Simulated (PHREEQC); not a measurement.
Predominance of As at 25 °C: total As 2e-06 mol/kgw, Br 0.00024, in an inert sodium salt; pH is set by adding NaOH or an inert acid, and the ionic strength runs from 0.0017 to 0.14 mol/kgw over the map. No CO2 enters from the air. The second axis is pe, inside the stability field of water, with full redox equilibrium. Only these solids could form: Arsenolite, As_native.  Each point names the form that holds most of the As.

Equilibrium calculation in PHREEQC: ion-association model, wateq4f.dat.

### Question
At pe = 3.5, how does the predominant form change with pH (grid from 1 to 13, step 1)?

### Answer
H3AsO3 (aq) at pH 1 to 4; H2AsO4- at pH 5 to 7; HAsO4-2 at pH 8 to 11; AsO4-3 at pH 12 to 13.

### Question
At pe = -2.5, how does the predominant form change with pH (grid from 3 to 13, step 1)?

### Answer
As_native (solid) at pH 3 to 4; H3AsO3 (aq) at pH 5 to 8; HAsO4-2 at pH 9 to 11; AsO4-3 at pH 12 to 13.

Phases and species missing from the database can't appear, and slow reactions may keep a real system off this map.  Bromine and chlorine redox is not in the database.
